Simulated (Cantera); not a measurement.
# Premixed flame

A freely propagating, adiabatic, planar premixed flame of 16.4 % CH₃OH, 17.5 % O₂, 66.1 % N₂, equivalence ratio 1.4, unburnt at 323 K and 1.01 bar; mixture-averaged transport, grid criteria slope 0.08 and curve 0.16, no radiation.

Model: GRI-Mech 3.0 (53 species, 325 reactions), integrated in Cantera. GRI-Mech 3.0 was tuned for natural gas; its chemistry of methanol as a main component is partial and can be far from experiment. Burning velocities carry a grid error of a few per cent, more on coarse grids.

| z (mm) | T (K) | u (m/s) | x CH₃OH | x O₂ | x CH₂CO | x HO₂ | x H₂O₂ | x H₂O |
|---|---|---|---|---|---|---|---|---|
| -0.826 | 323 | 0.550 | 0.164 | 0.175 | <1e-8 | 6.21e-8 | 2.35e-7 | 2.72e-5 |
| -0.551 | 325 | 0.557 | 0.163 | 0.174 | <1e-8 | 1.13e-6 | 4.28e-6 | 0.000427 |
| -0.413 | 336 | 0.580 | 0.161 | 0.172 | 1.07e-8 | 6.71e-6 | 2.42e-5 | 0.00218 |
| -0.275 | 427 | 0.751 | 0.154 | 0.163 | 2.23e-7 | 7.64e-5 | 0.000203 | 0.0156 |
| -0.138 | 855 | 1.58 | 0.112 | 0.125 | 3.16e-6 | 0.000854 | 0.00115 | 0.0754 |
| -0.0688 | 1242 | 2.39 | 0.0625 | 0.0873 | 8.17e-6 | 0.00230 | 0.00168 | 0.128 |
| 0 | 1624 | 3.24 | 0.0104 | 0.0481 | 1.56e-5 | 0.00168 | 0.000258 | 0.182 |
| 0.0688 | 1764 | 3.55 | 0.000171 | 0.0250 | 4.45e-6 | 5.47e-5 | 1.21e-6 | 0.211 |
| 0.138 | 1807 | 3.62 | 7.13e-7 | 0.0121 | 3.26e-7 | 7.25e-6 | 3.44e-7 | 0.222 |
| 0.275 | 1852 | 3.69 | <1e-8 | 0.00383 | <1e-8 | 2.40e-6 | 2.71e-7 | 0.225 |
| 0.551 | 1898 | 3.76 | <1e-8 | 0.00165 | <1e-8 | 1.12e-6 | 1.86e-7 | 0.224 |
| 1.10 | 1944 | 3.84 | <1e-8 | 0.000925 | <1e-8 | 6.46e-7 | 1.16e-7 | 0.226 |
| 2.20 | 1984 | 3.91 | <1e-8 | 0.000434 | <1e-8 | 3.13e-7 | 6.35e-8 | 0.229 |
x: mole fraction of selected species; z is measured from the peak of heat release.

```yaml
laminar_burning_velocity: 54.8 cm/s
thermal_thickness: 0.275 mm
peak x(CH₂CO): 1.56e-5
peak x(HO₂): 0.00282
peak x(H₂O₂): 0.00169
grid_points: 131
```
